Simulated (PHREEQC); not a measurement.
PHREEQC input (ion-association model, wateq4f.dat):

```
SOLUTION 1
  temp 35
  units mmol/kgw
  pH 7 charge
  S(6) 9.051
  Ni 9
  Na 0.089
  Mn(2) 0.051
END
```

Output (species under 1e-12 mol/kgw left out):

```
Initial solution 1.

-----------------------------Solution composition------------------------------

	Elements           Molality       Moles

	Mn(2)             5.100e-05   5.100e-05
	Na                8.900e-05   8.900e-05
	Ni                9.000e-03   9.000e-03
	S(6)              9.051e-03   9.051e-03

----------------------------Description of solution----------------------------

                                       pH  =   7.883      Charge balance
                                       pe  =   4.000
                        Activity of water  =   1.000
                 Ionic strength (mol/kgw)  =   2.591e-02
                       Mass of water (kg)  =   1.000e+00
                 Total alkalinity (eq/kg)  =   8.900e-05
                       Temperature (°C)  =  35.00
                  Electrical balance (eq)  =   8.556e-13
 Percent error, 100*(Cat-|An|)/(Cat+|An|)  =   0.00
                               Iterations  =  10
                                  Total H  = 1.110125e+02
                                  Total O  = 5.554251e+01

----------------------------Distribution of species----------------------------

                                               Log       Log       Log    mole V
   Species          Molality    Activity  Molality  Activity     Gamma  cm³/mol

   OH-             1.846e-06   1.570e-06    -5.734    -5.804    -0.070     (0)
   H+              1.490e-08   1.308e-08    -7.827    -7.883    -0.057      0.00
   H2O             5.551e+01   9.997e-01     1.744    -0.000     0.000     18.12
Mn(2)         5.100e-05
   Mn+2            3.588e-05   2.002e-05    -4.445    -4.699    -0.253     (0)
   MnSO4           1.502e-05   1.511e-05    -4.823    -4.821     0.003     (0)
   MnOH+           1.008e-07   8.655e-08    -6.997    -7.063    -0.066     (0)
Na            8.900e-05
   Na+             8.737e-05   7.488e-05    -4.059    -4.126    -0.067     (0)
   NaSO4-          1.635e-06   1.408e-06    -5.786    -5.851    -0.065     (0)
Ni            9.000e-03
   Ni+2            6.379e-03   3.411e-03    -2.195    -2.467    -0.272     (0)
   NiSO4           2.535e-03   2.551e-03    -2.596    -2.593     0.003     (0)
   NiOH+           8.311e-05   7.107e-05    -4.080    -4.148    -0.068     (0)
   Ni(OH)2         1.981e-06   1.993e-06    -5.703    -5.700     0.003     (0)
   Ni(SO4)2-2      8.315e-07   4.447e-07    -6.080    -6.352    -0.272     (0)
   Ni(OH)3-        1.782e-09   1.524e-09    -8.749    -8.817    -0.068     (0)
S(6)          9.051e-03
   SO4-2           6.497e-03   3.528e-03    -2.187    -2.452    -0.265     (0)
   NiSO4           2.535e-03   2.551e-03    -2.596    -2.593     0.003     (0)
   MnSO4           1.502e-05   1.511e-05    -4.823    -4.821     0.003     (0)
   NaSO4-          1.635e-06   1.408e-06    -5.786    -5.851    -0.065     (0)
   Ni(SO4)2-2      8.315e-07   4.447e-07    -6.080    -6.352    -0.272     (0)
   HSO4-           6.573e-09   5.628e-09    -8.182    -8.250    -0.067     (0)

------------------------------Saturation indices-------------------------------

  Phase               SI** log IAP   log K(308 K,   1 atm)

  Birnessite       -8.77     34.83   43.60  MnO2
  Bunsenite         1.42     13.30   11.88  NiO
  H2(g)           -23.77    -26.96   -3.19  H2
  H2O(g)           -1.26     -0.00    1.26  H2O
  Hausmannite      -1.66     56.97   58.64  Mn3O4
  Manganite        -2.39     22.95   25.34  MnOOH
  Mirabilite      -10.04    -10.70   -0.66  Na2SO4:10H2O
  MnSO4            -9.45     -7.15    2.30  MnSO4
  Morenosite       -2.63     -4.92   -2.29  NiSO4:7H2O
  Ni(OH)2           1.78     13.30   11.52  Ni(OH)2
  Ni4(OH)6SO4       2.98     34.98   32.00  Ni4(OH)6SO4
  Nsutite          -7.73     34.83   42.56  MnO2
  O2(g)           -32.38    -35.34   -2.96  O2
  Pyrochroite      -4.13     11.07   15.20  Mn(OH)2
  Pyrolusite       -5.00     34.83   39.83  MnO2
  Retgersite       -2.91     -4.92   -2.01  NiSO4:6H2O
  Thenardite      -10.51    -10.70   -0.19  Na2SO4

**For a gas, SI = log10(fugacity). Fugacity = pressure * phi / 1 atm.
  For ideal gases, phi = 1.
```

Precipitation was switched off in this run. In wateq4f.dat the enthalpy of Ni(OH)2 has the wrong sign, so its saturation index can't be trusted away from 25 °C. Rows of some solids may be left out of the saturation table. The pe isn't typed and stays at its default of 4, so the indices of metals, sulfur and redox gases mean little. Solids whose constants lack an enthalpy keep their 25 °C log K in the table.
